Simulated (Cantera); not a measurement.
Charge: 1 mol CHF3, 2 mol H2, at 652 °C and 180 Pa.

These are equilibrium values from Cantera (NASA tables, ideal gas, pure condensed phases), not measurements of a reactor. Candidate condensed phases: C, C6H6, C7H8, C8H18; 95 gas species. Equilibrium is a limit: real reactors are often held back by kinetics, nucleation or transport.

Base state: HF 0.750, H2 0.250, CH4 2.55e-5 (mole fractions); condensed: C(graphite).

**Question.** What changes in the equilibrium state with this change: H2 from 2 to 0.39 mol?

**Answer.** 
| species | before | after |
|---|---|---|
| HF | 0.750 | 0.854 |
| CF4 | <1e-9 | 0.146 |
| H2 | 0.250 | <1e-9 |
| CH4 | 2.55e-5 | <1e-9 |
| C(graphite), mol | 1.000 | 0.695 |
Gases not in the tables: C2F6 and larger saturated fluorocarbons.

**Question.** What changes in the equilibrium state with this change: H2 from 2 to 0.22 mol?

**Answer.** 
```
species            before  after
----------------  -------  -----
HF                  0.750  0.787
CF4                 <1e-9  0.213
H2                  0.250  <1e-9
CH4               2.55e-5  <1e-9
C(graphite), mol    1.000  0.610
```
Gases not in the tables: C2F6 and larger saturated fluorocarbons.
